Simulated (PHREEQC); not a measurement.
PHREEQC input (ion-association model, phreeqc.dat):

```
SOLUTION 1
  temp 12
  units mol/kgw
  pH 7 charge
  Br 0.07
  Cl 0.11625
  Al 0.00075
  Mg 0.057
END
```

Output (species under 1e-12 mol/kgw left out):

```
Initial solution 1.

-----------------------------Solution composition------------------------------

	Elements           Molality       Moles

	Al                7.500e-04   7.500e-04
	Br                7.000e-02   7.000e-02
	Cl                1.162e-01   1.162e-01
	Mg                5.700e-02   5.700e-02

----------------------------Description of solution----------------------------

                                       pH  =   1.256      Charge balance
                                       pe  =   4.000
    Specific Conductance (µS/cm,  12°C)  = 24314
                        Density (g/cm³)  =   1.00809
                               Volume (L)  =   1.00308
                        Activity of water  =   0.995
                 Ionic strength (mol/kgw)  =   2.455e-01
                       Mass of water (kg)  =   1.000e+00
                 Total alkalinity (eq/kg)  =  -7.000e-02
                       Temperature (°C)  =  12.00
                  Electrical balance (eq)  =   1.158e-15
 Percent error, 100*(Cat-|An|)/(Cat+|An|)  =   0.00
                               Iterations  =  13
                                  Total H  = 1.110824e+02
                                  Total O  = 5.550622e+01

----------------------------Distribution of species----------------------------

                                               Log       Log       Log    mole V
   Species          Molality    Activity  Molality  Activity     Gamma  cm³/mol

   H+              7.000e-02   5.551e-02    -1.155    -1.256    -0.101      0.00
   H2O             5.551e+01   9.947e-01     1.744    -0.002     0.000     18.03
Al            7.500e-04
   Al+3            7.500e-04   9.295e-05    -3.125    -4.032    -0.907    -40.00
   AlOH+2          2.340e-08   6.933e-09    -7.631    -8.159    -0.528    -26.50
Br            7.000e-02
   Br-             7.000e-02   4.770e-02    -1.155    -1.321    -0.167     24.12
Cl            1.162e-01
   Cl-             1.162e-01   8.197e-02    -0.935    -1.086    -0.152     17.90
Mg            5.700e-02
   Mg+2            5.700e-02   1.911e-02    -1.244    -1.719    -0.475    -20.45

------------------------------Saturation indices-------------------------------

  Phase               SI** log IAP   log K(285 K,   1 atm)

  Al(OH)3(a)      -11.96     -0.27   11.69  Al(OH)3
  Gibbsite         -9.14     -0.27    8.87  Al(OH)3
  H2(g)           -10.54    -13.60   -3.06  H2
  H2O(g)           -1.86     -0.00    1.85  H2O
  O2(g)           -66.78    -69.57   -2.78  O2

**For a gas, SI = log10(fugacity). Fugacity = pressure * phi / 1 atm.
  For ideal gases, phi = 1.
```

Precipitation was switched off in this run. At this temperature some constants are extrapolated from 25 °C, and those without enthalpy data are left unchanged. Rows of some solids may be left out of the saturation table. The pe isn't typed and stays at its default of 4, so the indices of metals, sulfur and redox gases mean little. Solids whose constants lack an enthalpy keep their 25 °C log K in the table.
